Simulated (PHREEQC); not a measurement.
PHREEQC input (ion-association model, wateq4f.dat):

```
SOLUTION 1
  temp 50
  units mol/kgw
  pH 7 charge
  S(6) 0.142
  Na 0.164
  C(4) 1 CO2(g) -3.4
END
```

Output (species under 1e-10 mol/kgw left out):

```
Initial solution 1.

-----------------------------Solution composition------------------------------

	Elements           Molality       Moles

	C(4)              7.340e-06   7.340e-06  Equilibrium with CO2(g)
	Na                1.640e-01   1.640e-01
	S(6)              1.420e-01   1.420e-01

----------------------------Description of solution----------------------------

                                       pH  =   1.555      Charge balance
                                       pe  =   4.000
                        Activity of water  =   0.994
                 Ionic strength (mol/kgw)  =   2.354e-01
                       Mass of water (kg)  =   1.000e+00
                 Total alkalinity (eq/kg)  =  -1.200e-01
                       Total CO2 (mol/kg)  =   7.340e-06
                       Temperature (°C)  =  50.00
                  Electrical balance (eq)  =   4.982e-13
 Percent error, 100*(Cat-|An|)/(Cat+|An|)  =   0.00
                               Iterations  =  15
                                  Total H  = 1.111324e+02
                                  Total O  = 5.607423e+01

----------------------------Distribution of species----------------------------

                                               Log       Log       Log    mole V
   Species          Molality    Activity  Molality  Activity     Gamma  cm³/mol

   H+              3.551e-02   2.783e-02    -1.450    -1.555    -0.106      0.00
   H2O             5.551e+01   9.944e-01     1.744    -0.002     0.000     18.23
C(4)          7.340e-06
   CO2             7.340e-06   7.748e-06    -5.134    -5.111     0.024     (0)
   HCO3-           1.972e-10   1.433e-10    -9.705    -9.844    -0.139     (0)
Na            1.640e-01
   Na+             1.532e-01   1.110e-01    -0.815    -0.955    -0.140     (0)
   NaSO4-          1.080e-02   7.847e-03    -1.967    -2.105    -0.139     (0)
S(6)          1.420e-01
   HSO4-           8.449e-02   5.978e-02    -1.073    -1.223    -0.150     (0)
   SO4-2           4.671e-02   1.219e-02    -1.331    -1.914    -0.584     (0)
   NaSO4-          1.080e-02   7.847e-03    -1.967    -2.105    -0.139     (0)

------------------------------Saturation indices-------------------------------

  Phase               SI** log IAP   log K(323 K,   1 atm)

  CO2(g)           -3.40     -5.11   -1.71  CO2
  H2(g)           -11.11    -14.36   -3.25  H2
  H2O(g)           -0.92     -0.00    0.91  H2O
  Mirabilite       -3.81     -3.85   -0.04  Na2SO4:10H2O
  Nahcolite       -10.46    -10.80   -0.34  NaHCO3
  Natron          -19.98    -20.40   -0.42  Na2CO3:10H2O
  O2(g)           -53.19    -56.22   -3.03  O2
  Thenardite       -3.61     -3.82   -0.21  Na2SO4
  Thermonatrite   -20.34    -20.37   -0.03  Na2CO3:H2O
  Trona           -29.36    -31.18   -1.82  NaHCO3:Na2CO3:2H2O

**For a gas, SI = log10(fugacity). Fugacity = pressure * phi / 1 atm.
  For ideal gases, phi = 1.
```

Precipitation was switched off in this run. Constants without temperature data keep their 25 °C values here. Rows of some solids may be left out of the saturation table. The pe isn't typed and stays at its default of 4, so the indices of metals, sulfur and redox gases mean little. Solids whose constants lack an enthalpy keep their 25 °C log K in the table.
